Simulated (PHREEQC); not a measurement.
Dissolve 0.0143 mol/kgw CsOH, 0.00027 mol/kgw Na2SiO3 and 0.25 mol/kgw K3PO4 at 25 °C. Closed to the air; pH follows from the charge balance.

Computed with PHREEQC (ion-association model, wateq4f.dat).

Question: Give the saturation index SI = log(IAP/K) of Chalcedony (SiO2), Quartz (SiO2), before anything precipitates. Which could form?

Answer: Chalcedony -2.94; Quartz -2.51. All of them are undersaturated. (pH 12.35.)

Caution: at this ionic strength the ion-association model is outside its range; a Pitzer model would be the better tool where its parameters exist. H3PO4, which wateq4f.dat lacks, is added to it with the constant of phreeqc.dat.
